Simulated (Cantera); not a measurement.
Cantera run:

```python
import numpy as np
import cantera as ct

gas_names = """
    C CN CO CO2 C2 CCN CNC C2N2 C2O C3 C3O2 C4 C4N2 C5 N NCO NO NO2 NO3 N2 N2O O O2 O3 Si SiC SiC2 SiN
    SiO SiO2 Si2 Si2C Si2N Si3
""".split()
cond_names = """
    C(gr) Si(cr) Si(L) SiC(b) SiO2(Lqz) SiO2(hqz) SiO2(L) Si2N2O(s) Si3N4(a)
""".split()


# ... load() reads the species with a 1 bar reference pressure and builds the phases ...
atoms = {
    'SiC': {'Si': 1, 'C': 1},
    'CO2': {'C': 1, 'O': 2},
    'N2': {'N': 2},
}
top_T = {'C(gr)': 4500, 'SiC(b)': 3050, 'Si2N2O(s)': 2100, 'Si3N4(a)': 2400}  # K; cautious upper limits of use, not melting points


# ... equilibrate(T, P, feed) seeds the gas with the atoms and calls Mixture.equilibrate('TP', solver="vcs", rtol=1e-11, max_steps=5000) ...
results = []
feed = {'SiC': 1, 'CO2': 0.023, 'N2': 710}  # mol
T = 1725  # K
P = 100000  # Pa
mix = equilibrate(T, P, feed)
results.append((T, P, feed, dict(zip(mix.species_names, mix.species_moles))))
x = sorted(zip(gas.X, gas.species_names), reverse=True)
print(f"T = {T:g} K  P = {P:g} Pa  gas = {mix.phase_moles(0):.4g} mol")
print("   x: " + "  ".join(f"{s} {v:.3e}" for v, s in x if v > 0.0001))
print("   condensed (mol): " + ("  ".join(f"{mix.phase(i).name} {mix.phase_moles(i):.4g}"
      for i in range(1, mix.n_phases) if mix.phase_moles(i) > 1e-12) or "none"))
```

Output:

```
T = 1725 K  P = 100000 Pa  gas = 710 mol
   x: N2 9.999e-01
   condensed (mol): SiC(b) 0.9771  Si3N4(a) 0.007541
```

Equilibrium computed with Cantera from the NASA thermochemical tables; the gas is ideal and each condensed phase is pure. Mutual solubility and eutectic melting of coexisting phases are not modelled.
